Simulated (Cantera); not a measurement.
What does this Cantera script print?

```python
import numpy as np
import cantera as ct

gas_names = """
    Br Br2 H HBr H2 N NH NH2 NH3 N2 N2H2 N2H4 Si SiBr SiBr2 SiBr3 SiBr4 SiH SiHBr3 SiH2 SiH2Br2 SiH3
    SiH3Br SiH4 SiN Si2 Si2N Si3
""".split()
cond_names = """
    Br2(cr) Br2(L) Si(cr) Si(L) Si3N4(a)
""".split()


# ... load() reads the species with a 1 bar reference pressure and builds the phases ...
atoms = {
    'Si': {'Si': 1},
    'HBr': {'H': 1, 'Br': 1},
    'N2': {'N': 2},
}
top_T = {'Si3N4(a)': 2400}  # K; cautious upper limits of use, not melting points


# ... equilibrate(T, P, feed) seeds the gas with the atoms and calls Mixture.equilibrate('TP', solver="vcs", rtol=1e-11, max_steps=5000) ...
results = []
feed = {'Si': 1, 'HBr': 3.3, 'N2': 0.14}  # mol
T = 1575  # K
P = 2900  # Pa
mix = equilibrate(T, P, feed)
results.append((T, P, feed, dict(zip(mix.species_names, mix.species_moles))))
print(gas.report(threshold=1e-06))
for i in range(1, mix.n_phases):
    print(f"{mix.phase(i).name:16s} {mix.phase_moles(i):12.5e} mol")
```

Output:

```
       temperature   1575 K
          pressure   2900 Pa
           density   0.019362 kg/m^3
  mean mol. weight   87.431 kg/kmol
   phase of matter   gas

                          1 kg             1 kmol
                     ---------------   ---------------
          enthalpy        2.2581e+05        1.9743e+07  J
   internal energy             76033        6.6476e+06  J
           entropy            3593.6        3.1419e+05  J/K
    Gibbs function       -5.4341e+06       -4.7511e+08  J
 heat capacity c_p            473.67             41414  J/K
 heat capacity c_v            378.58             33099  J/K

                      mass frac. Y      mole frac. X     chem. pot. / RT
                     ---------------   ---------------   ---------------
                Br          0.010622          0.011623           -22.655
               Br2        3.7432e-05        2.0479e-05           -45.309
                 H        1.5649e-06        0.00013574            -11.73
               HBr           0.31974            0.3455           -34.385
                H2          0.007134           0.30939            -23.46
                N2          0.013116          0.040935             -32.9
              SiBr        0.00010705        8.6669e-05           -28.662
             SiBr2           0.59155           0.27526           -51.317
             SiBr3          0.032373          0.010569           -73.972
             SiBr4           0.02389         0.0060072           -96.626
            SiHBr3         0.0013915        0.00045261           -85.701
           SiH2Br2        3.5648e-05        1.6412e-05           -74.777
     [  +16 minor]        6.1529e-07         1.266e-06

Br2(L)            0.00000e+00 mol
Si(cr)            0.00000e+00 mol
Si3N4(a)          0.00000e+00 mol
```

These are equilibrium values from Cantera (NASA tables, ideal gas, pure condensed phases), not measurements of a reactor. The tables' values for SiBr3, SiBr are old estimates; treat these amounts as uncertain.
